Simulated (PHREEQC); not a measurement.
1.9 mol of Quartz (SiO2) reacts with 1 kg of water at 60 °C by the database's rate law, with 32 m² per mol, salt factor 1. O2 is buffered at 0.21 atm. CO2 is held at log p = -3.4 (atm). No other solid was allowed to form.

Equilibrium calculation in PHREEQC: ion-association model, phreeqc.dat.

| time (s) | pH | dissolved Si (mol/kgw) | SI of Quartz |
|---|---|---|---|
| 40000 | 5.73 | 2.23e-6 | -2.13 |
| 63400 | 5.73 | [?] | -1.93 |
| 100000 | 5.73 | [?] | -1.74 |
| 159000 | 5.73 | [?] | -1.54 |
| 252000 | 5.73 | [?] | -1.34 |
| 400000 | 5.73 | [?] | -1.15 |
| 634000 | 5.73 | 3.35e-5 | -0.96 |
| 1000000 | 5.73 | 5.11e-5 | -0.77 |
| 1590000 | 5.73 | [?] | -0.59 |
| 2520000 | 5.73 | [?] | -0.43 |
| 4000000 | 5.73 | [?] | -0.28 |
| 6340000 | 5.73 | 0.000209 | -0.16 |
| 1.00e7 | 5.72 | 0.000255 | -0.07 |
| 1.59e7 | 5.72 | 0.000287 | -0.02 |
| 2.52e7 | 5.72 | 0.000300 | 0.00 |
| 4.00e7 | 5.72 | 0.000302 | 0.00 |

### Question
Some entries are withheld; supply them.

### Answer

- 63400, dissolved Si (mol/kgw): 3.53e-6
- 100000, dissolved Si (mol/kgw): 5.55e-6
- 159000, dissolved Si (mol/kgw): 8.77e-6
- 252000, dissolved Si (mol/kgw): 1.38e-5
- 400000, dissolved Si (mol/kgw): 2.16e-5
- 1590000, dissolved Si (mol/kgw): 7.71e-5
- 2520000, dissolved Si (mol/kgw): 0.000113
- 4000000, dissolved Si (mol/kgw): 0.000158

Constants without temperature data keep their 25 °C values here.
